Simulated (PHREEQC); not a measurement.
**Acid mine or pickling water: speciation**

Model water analysis in mg/kgw, 52 °C, pH 2.1, pe 11.5:

| constituent | mg/kgw |
|---|---|
| Na | 61.4 |
| K | 0.024 |
| Ca | 62 |
| Mg | 21.5 |
| Cl | 12.8 |
| S(6) as SO4 | 1110 |
| Ba | 0.28 |

Valence states are taken as typed.

The numbers come from PHREEQC with the ion-association model, wateq4f.dat.

- ionic strength = 0.0227 mol/kgw
- total alkalinity = -14.2 meq/kg
- charge-balance error = -5.4 %

```tsv
species	molality	activity	log γ
H+	0.00903	0.00794	-0.056
SO4-2	0.00548	0.00301	-0.260
HSO4-	0.00517	0.00444	-0.066
Na+	0.00263	0.00226	-0.066
Ca+2	0.00106	0.000592	-0.255
Mg+2	0.000506	0.000285	-0.249
CaSO4	0.000446	0.000448	0.002
MgSO4	0.000379	0.000381	0.002
Cl-	0.000361	0.000308	-0.068
NaSO4-	4.61e-5	3.98e-5	-0.064
```

This is a speciation only: nothing precipitates in the calculation. Examples of supersaturated solids here: Barite. Others may be too. Complexes and solids missing from the database can't appear. At this temperature some constants are extrapolated from 25 °C, and those without enthalpy data are left unchanged.
